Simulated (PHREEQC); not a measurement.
Solution A (0.01 mol/kgw SrCl2, 0.00072 mol/kgw NaF and 6.8e-05 mol/kgw H4SiO4) is mixed with solution B (0.001 mol/kgw H2SO4 and 0.015 mol/kgw Al2(SO4)3) at 46 °C; shares are by mass of water, 1 kg in all. Oxygen alone is held at its pressure in air (log pO2 = -0.68). CO2 from the air is kept out. Solids allowed: Celestite, SrF2, Boehmite, Quartz, Basaluminite, Halite, Mirabilite. Others were left out.

The series has 21 steps of share of solution B, from 0 to 1.

All values are PHREEQC results (ion-association model, wateq4f.dat), not measurements.

**Question.** Which solids form, in which order, and at which step of the series does each first stand?

**Answer.** Boehmite from share of solution B = 0.05 (pH 3.64), last present at share of solution B = 0.1; Celestite from share of solution B = 0.05 (pH 3.64), last present at share of solution B = 0.95.

At this temperature some constants are extrapolated from 25 °C, and those without enthalpy data are left unchanged. SiF6-2 is the database's only silicon fluoride. Fluoro complexes past AlF4- and FeF3 are missing from the database.
